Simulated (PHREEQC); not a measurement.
Part of a PHREEQC output (ion-association model, phreeqc.dat) (species under 1e-09 mol/kgw left out):

```
Initial solution 1.

-----------------------------Solution composition------------------------------

	Elements           Molality       Moles

	Cl                9.000e-02   9.000e-02
	Na                1.280e-01   1.280e-01
	S(6)              1.940e-01   1.940e-01
	Zn                1.300e-01   1.300e-01

----------------------------Description of solution----------------------------

                                       pH  =   1.465      Charge balance
                                       pe  =   4.000
    Specific Conductance (µS/cm,  10°C)  = 21398
                        Density (g/cm³)  =   1.02983
                               Volume (L)  =   1.00342
                        Activity of water  =   0.992
                 Ionic strength (mol/kgw)  =   4.538e-01
                       Mass of water (kg)  =   1.000e+00
                 Total alkalinity (eq/kg)  =  -9.000e-02
                       Temperature (°C)  =  10.00
                  Electrical balance (eq)  =  -5.166e-11
 Percent error, 100*(Cat-|An|)/(Cat+|An|)  =  -0.00
                               Iterations  =  10
                                  Total H  = 1.111024e+02
                                  Total O  = 5.628222e+01

----------------------------Distribution of species----------------------------

                                               Log       Log       Log    mole V
   Species          Molality    Activity  Molality  Activity     Gamma  cm³/mol

   H+              4.441e-02   3.427e-02    -1.352    -1.465    -0.113      0.00
   H2O             5.551e+01   9.915e-01     1.744    -0.004     0.000     18.02
Cl            9.000e-02
   Cl-             8.799e-02   5.829e-02    -1.056    -1.234    -0.179     17.91
   ZnCl+           1.858e-03   1.232e-03    -2.731    -2.909    -0.179    -33.64
   ZnCl2           6.355e-05   7.055e-05    -4.197    -4.151     0.045    139.27
   ZnCl3-          6.331e-06   4.197e-06    -5.199    -5.377    -0.179     12.06
   ZnCl4-2         4.715e-07   1.082e-07    -6.327    -6.966    -0.639    145.67
Na            1.280e-01
   Na+             1.203e-01   8.722e-02    -0.920    -1.059    -0.140     -1.56
   NaSO4-          7.708e-03   5.414e-03    -2.113    -2.266    -0.153     19.65
S(6)          1.940e-01
   SO4-2           6.221e-02   1.369e-02    -1.206    -1.864    -0.657     13.85
   HSO4-           4.559e-02   3.359e-02    -1.341    -1.474    -0.133     39.41
   ZnSO4           4.033e-02   4.477e-02    -1.394    -1.349     0.045     24.76
   Zn(SO4)2-2      1.908e-02   5.626e-03    -1.719    -2.250    -0.530    -22.07
   NaSO4-          7.708e-03   5.414e-03    -2.113    -2.266    -0.153     19.65
Zn            1.300e-01
   Zn+2            6.866e-02   1.575e-02    -1.163    -1.803    -0.639    -23.28
   ZnSO4           4.033e-02   4.477e-02    -1.394    -1.349     0.045     24.76
   Zn(SO4)2-2      1.908e-02   5.626e-03    -1.719    -2.250    -0.530    -22.07
   ZnCl+           1.858e-03   1.232e-03    -2.731    -2.909    -0.179    -33.64
   ZnCl2           6.355e-05   7.055e-05    -4.197    -4.151     0.045    139.27
   ZnCl3-          6.331e-06   4.197e-06    -5.199    -5.377    -0.179     12.06
   ZnCl4-2         4.715e-07   1.082e-07    -6.327    -6.966    -0.639    145.67

------------------------------Saturation indices-------------------------------

  Phase               SI** log IAP   log K(283 K,   1 atm)

  H2(g)           -10.96    -14.01   -3.05  H2
  H2O(g)           -1.91     -0.00    1.91  H2O
  Halite           -3.85     -2.29    1.56  NaCl
  O2(g)           -66.69    -69.46   -2.77  O2
  Zn(OH)2(e)      -10.38      1.12   11.50  Zn(OH)2

**For a gas, SI = log10(fugacity). Fugacity = pressure * phi / 1 atm.
  For ideal gases, phi = 1.
```

Task: What share of the Zn does its main species hold, and what mean charge does dissolved Zn carry?

Result: Zn+2 holds 53 % of the Zn; over all its species the charge per Zn is 0.78.

This is a speciation only: nothing precipitates in the calculation. Species that the database lacks are ignored. Constants without temperature data keep their 25 °C values here. Rows of some solids may be left out of the saturation table. The pe isn't typed and stays at its default of 4, so the indices of metals, sulfur and redox gases mean little. The printed conductance leaves out ions that have no diffusion coefficient in the database. Solids whose constants lack an enthalpy keep their 25 °C log K in the table.
